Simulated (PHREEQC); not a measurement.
H3PO4 is added in steps, without added water, to 1 kg of water holding 0.0022 mol NH4HS and 0.00036 mol NaAsO2, at 15 °C. The system is closed to oxygen. The system is closed to CO2. The run lets Arsenolite, As2S3(am) precipitate or redissolve, and no other solid.

Base run: PHREEQC, ion-association model, wateq4f.dat. Each further column changes one thing. The table gives pH.

| H3PO4 added (mol) | base | diluted 5-fold with water | NaAsO2 left out | NaAsO2 from 0.00036 to 0.00054 mol/kgw |
|---|---|---|---|---|
| 0 | 9.27 | 9.22 | 8.32 | 9.55 |
| 0.0008125 | 7.27 | 3.57 | 7.02 | 7.49 |
| 0.001625 | 6.54 | 3.04 | 6.35 | 6.70 |
| 0.00325 | 3.32 | 2.70 | 3.13 | 3.45 |
| 0.004063 | 3.00 | 2.61 | 2.90 | 3.06 |
| 0.004875 | 2.83 | 2.54 | 2.76 | 2.87 |
| 0.005687 | 2.72 | 2.48 | 2.67 | 2.74 |
| 0.007313 | 2.56 | 2.39 | 2.53 | 2.58 |
| 0.008125 | 2.51 | 2.35 | 2.48 | 2.52 |
| 0.008937 | 2.46 | 2.32 | 2.43 | 2.47 |
| 0.00975 | 2.42 | 2.29 | 2.39 | 2.43 |
| 0.01137 | 2.35 | 2.24 | 2.33 | 2.36 |
| 0.01219 | 2.32 | 2.22 | 2.30 | 2.33 |
| 0.013 | 2.29 | 2.20 | 2.27 | 2.30 |

The polysulfide entries of wateq4f.dat were taken out for this run. H3PO4, which wateq4f.dat lacks, is added to it with the constant of phreeqc.dat.
